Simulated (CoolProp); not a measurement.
A single-stage vapour-compression cycle with the fluid: evaporating at 272.15 K (dew point), condensing at 293.15 K (bubble point), superheat 8 K, subcooling 5 K, compressor efficiency 0.85, no pressure losses. The same conditions are run with several fluids, on thermodynamics alone (safety and materials aside).

Computed with CoolProp (reference Helmholtz-energy equation of state of each fluid (R22: Kamei 1995; R1224YDZ: Akasaka 2023; n-perfluoropentane: Gao 2022; R115: Lemmon 2016; CF3OCH3 (HFE-143m): Akasaka 2012; sulfur dioxide: Gao 2016)).

| fluid | cooling COP | pressure ratio | discharge temperature (K) | refrigerating effect (kJ/kg) | volumetric capacity (kJ/m³) |
|---|---|---|---|---|---|
| R22 | 10.2 | ? | 315.1 | ? | ? |
| R1224YDZ | 10.6 | 2.34 | 303.0 | ? | 570 |
| n-perfluoropentane | 10.4 | 2.48 | 293.1 | 89.0 | 321 |
| R115 | ? | 1.85 | ? | 98.2 | ? |
| CF3OCH3 (HFE-143m) | 10.4 | 2.00 | 304.5 | 184 | 2120 |
| sulfur dioxide | 10.2 | 2.22 | 338.7 | 365 | 1550 |

**Question.** Complete the blanks.

**Answer.** 
- R22, pressure ratio: 1.89
- R22, refrigerating effect (kJ/kg): 193
- R22, volumetric capacity (kJ/m³): 3800
- R1224YDZ, refrigerating effect (kJ/kg): 165
- R115, cooling COP: 10.1
- R115, discharge temperature (K): 299.4
- R115, volumetric capacity (kJ/m³): 3110

The compression ends wet for: n-perfluoropentane.
